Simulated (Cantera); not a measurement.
Predominance diagram of Cu at 1252 °C against the partial pressures of O2 and H2O (log10, bar). Source: NASA polynomial tables (part measured, part estimated), evaluated in Cantera. Candidates: Cu(l), Cu2O(l). Only these pure phases compete in this equilibrium. 

**Question.** Which phase is stable at these pairs, and which metal-bearing vapour leads over it? (-6.3, -3.3); (-11.5, -2.2); (-15.8, -8.9); (-13.6, -6.7); (-12.6, -6.7); (-11.5, -8.9); (-14.7, -10)

**Answer.** 
```
log p(O2)  log p(H2O)  phase  chief vapour  log p (bar)
---------  ----------  -----  ------------  -----------
-6.3             -3.3  Cu(l)            Cu         -4.9
-11.5            -2.2  Cu(l)            Cu         -4.9
-15.8            -8.9  Cu(l)            Cu         -4.9
-13.6            -6.7  Cu(l)            Cu         -4.9
-12.6            -6.7  Cu(l)            Cu         -4.9
-11.5            -8.9  Cu(l)            Cu         -4.9
-14.7             -10  Cu(l)            Cu         -4.9
```
